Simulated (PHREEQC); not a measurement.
Part of a PHREEQC output (ion-association model, phreeqc.dat) (species under 1e-09 mol/kgw left out):

```
Initial solution 1.

-----------------------------Solution composition------------------------------

	Elements           Molality       Moles

	B                 6.000e-04   6.000e-04
	Cl                3.600e-03   3.600e-03
	K                 3.600e-03   3.600e-03
	Na                6.430e-02   6.430e-02
	S(6)              6.400e-02   6.400e-02

----------------------------Description of solution----------------------------

                                       pH  =   1.589      Charge balance
                                       pe  =   4.000
    Specific Conductance (µS/cm,  25°C)  = 16452
                        Density (g/cm³)  =   1.00315
                               Volume (L)  =   1.00484
                        Activity of water  =   0.997
                 Ionic strength (mol/kgw)  =   1.248e-01
                       Mass of water (kg)  =   1.000e+00
                 Total alkalinity (eq/kg)  =  -6.370e-02
                       Temperature (°C)  =  25.00
                  Electrical balance (eq)  =  -1.527e-16
 Percent error, 100*(Cat-|An|)/(Cat+|An|)  =  -0.00
                               Iterations  =   9
                                  Total H  = 1.110779e+02
                                  Total O  = 5.576402e+01

----------------------------Distribution of species----------------------------

                                               Log       Log       Log    mole V
   Species          Molality    Activity  Molality  Activity     Gamma  cm³/mol

   H+              3.153e-02   2.574e-02    -1.501    -1.589    -0.088      0.00
   H2O             5.551e+01   9.972e-01     1.744    -0.001     0.000     18.07
B             6.000e-04
   H3BO3           6.000e-04   6.175e-04    -3.222    -3.209     0.012     39.23
Cl            3.600e-03
   Cl-             3.600e-03   2.702e-03    -2.444    -2.568    -0.125     18.37
K             3.600e-03
   K+              3.374e-03   2.523e-03    -2.472    -2.598    -0.126      9.27
   KSO4-           2.261e-04   1.752e-04    -3.646    -3.756    -0.111     34.41
Na            6.430e-02
   Na+             6.127e-02   4.734e-02    -1.213    -1.325    -0.112     -1.05
   NaSO4-          3.027e-03   2.346e-03    -2.519    -2.630    -0.111     16.66
S(6)          6.400e-02
   HSO4-           3.217e-02   2.474e-02    -1.493    -1.607    -0.114     40.57
   SO4-2           2.858e-02   9.886e-03    -1.544    -2.005    -0.461     15.73
   NaSO4-          3.027e-03   2.346e-03    -2.519    -2.630    -0.111     16.66
   KSO4-           2.261e-04   1.752e-04    -3.646    -3.756    -0.111     34.41

------------------------------Saturation indices-------------------------------

  Phase               SI** log IAP   log K(298 K,   1 atm)

  H2(g)           -11.23    -14.33   -3.10  H2
  H2O(g)           -1.50     -0.00    1.50  H2O
  Halite           -5.46     -3.89    1.57  NaCl
  O2(g)           -60.83    -63.72   -2.89  O2
  Sylvite          -6.07     -5.17    0.90  KCl

**For a gas, SI = log10(fugacity). Fugacity = pressure * phi / 1 atm.
  For ideal gases, phi = 1.
```

Question: What share of the S does its main species hold, and what mean charge does dissolved S carry?

Answer: HSO4- holds 50 % of the S; over all its species the charge per S is -1.45.

No solid was allowed to form. Rows of some solids may be left out of the saturation table. The pe isn't typed and stays at its default of 4, so the indices of metals, sulfur and redox gases mean little.
